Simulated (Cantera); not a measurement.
Source: NASA polynomial tables (part measured, part estimated), evaluated in Cantera. Values are per mole of reaction as written; species without (g) are pure solids or liquids, kept so even where they would boil at 1 bar.

N(g) + Cr ⇌ CrN

| T (K) | ΔH° (kJ) | ΔS° (J/K) | ΔG° (kJ) | log10 K |
|---|---|---|---|---|
| 300 | … | … | … | … |
| 873 | … | … | … | … |
| 973 | -588.5 | -136.7 | -455.5 | 24.45 |
| 1073 | -588.5 | -136.7 | -441.9 | 21.51 |
| 1173 | … | … | … | … |
| 1273 | -588.8 | -136.9 | -414.5 | 17.01 |
| 1373 | -589.1 | -137.1 | -400.8 | 15.25 |
| 1473 | -589.6 | -137.5 | -387.1 | 13.73 |
| 1573 | -590.2 | -137.8 | -373.3 | 12.40 |
| 1673 | … | … | … | … |
| 1773 | -591.8 | -138.8 | -345.7 | 10.18 |

**Question.** What belongs in the gaps?

**Answer.** 
- 300, ΔH° (kJ): -590.0
- 300, ΔS° (J/K): -139.7
- 300, ΔG° (kJ): -548.1
- 300, log10 K: 95.42
- 873, ΔH° (kJ): -588.6
- 873, ΔS° (J/K): -136.8
- 873, ΔG° (kJ): -469.2
- 873, log10 K: 28.07
- 1173, ΔH° (kJ): -588.6
- 1173, ΔS° (J/K): -136.7
- 1173, ΔG° (kJ): -428.2
- 1173, log10 K: 19.07
- 1673, ΔH° (kJ): -590.9
- 1673, ΔS° (J/K): -138.3
- 1673, ΔG° (kJ): -359.5
- 1673, log10 K: 11.22
